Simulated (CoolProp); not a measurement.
A simple Rankine cycle with R1234ze(Z): condensing at 294.15 K, boiler at 0.568 MPa, turbine inlet 341.6 K, turbine efficiency 0.9, pump efficiency 0.6, no recuperator. Each further row changes one setting.

The numbers come from the reference Helmholtz-energy equation of state, Akasaka 2019 in CoolProp.

```
case                             thermal efficiency (%)  net work (kJ/kg)  heat in (kJ/kg)  turbine exit temperature (K)  volume ratio over the turbine
-------------------------------  ----------------------  ----------------  ---------------  ----------------------------  -----------------------------
as stated                                          10.0              24.1              241                         303.0                           3.61
turbine inlet 361.6 K                              10.1              26.3              262                         323.9                           3.56
condensing temperature 286.15 K                    11.8              29.5              251                         295.3                           4.78
boiler pressure 0.398 MPa                           7.5              18.5              245                         314.7                           2.51
turbine efficiency 0.8                              8.9              21.4              241                         306.1                           3.66
```
